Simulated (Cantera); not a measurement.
Cantera with NASA thermochemical tables; ideal gases at 1 bar, condensed phases pure. Values are per mole of reaction as written; species without (g) are pure solids or liquids, kept so even where they would boil at 1 bar. ZrN: taken at fixed stoichiometry.

### Question
Between 848 and 1373 K, where is each reaction favourable under standard conditions?
- 2 Zr + 2 NO2(g) → N2(g) + 2 ZrO2
- 3 N2O(g) + ZrO2 → 5 NO(g) + ZrN
- 3 Zr + 3 NO2(g) → 2 O3(g) + 3 ZrN

### Answer
- 2 Zr + 2 NO2(g) → N2(g) + 2 ZrO2: ΔG° is -2046 kJ at 848 K and -1919 kJ at 1373 K; it stays negative (K > 1). ΔH° is -2249 kJ and ΔS° -240 J/K at 1373 K.
- 3 N2O(g) + ZrO2 → 5 NO(g) + ZrN: ΔG° is 619 kJ at 848 K and 423 kJ at 1373 K; it stays positive (K < 1). ΔH° is 930 kJ and ΔS° 369 J/K at 1373 K.
- 3 Zr + 3 NO2(g) → 2 O3(g) + 3 ZrN: ΔG° is -717 kJ at 848 K and -602 kJ at 1373 K; it stays negative (K > 1). ΔH° is -903 kJ and ΔS° -219 J/K at 1373 K.
